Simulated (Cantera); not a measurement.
## SiH₂Cl₂ + O₂ + H₂ (silicon oxide and oxynitride deposition)

A closed system holds: 1 mol SiH₂Cl₂, 0.24 mol O₂, a varied amount of H₂, equilibrated at 0.000130 bar.

Cantera equilibrium calculation (NASA polynomials, part measured and part estimated; ideal gas, pure solids and liquids). Candidate condensed phases: H₂O, Si, SiO₂; 30 gas species. Mutual solubility and eutectic melting of coexisting phases are not modelled. The tables' values for SiCl₃ are old estimates. The tables hold silica as quartz up to 1696 K and as liquid above; real silica turns to tridymite and cristobalite and melts near 1996 K. Rates play no part.

Stable condensed phases:

```
T in K \ n(H₂) in mol
         0.46 0.97  1.5    2  2.5    3  3.5    4  4.6  5.1
   1498     A    A    A    A    A    A    A    A    A    A
   1448     A    A    A    A    A    A    A    A    A    B
   1398     A    A    A    A    A    A    A    A    A    B
   1348     C    C    C    A    A    A    A    A    B    B
   1298     C    D    D    D    D    D    D    D    D    D
   1248     D    D    D    D    D    D    D    D    D    D
   1198     D    D    D    D    D    D    D    D    D    D
   1148     D    D    D    D    D    D    D    D    D    D
   1098     D    D    D    D    D    D    D    D    D    D
   1048     D    D    D    D    D    D    D    D    D    D
    998     D    D    D    D    D    D    D    D    D    D
```

A: gas only; B: Si; C: SiO₂; D: Si + SiO₂.
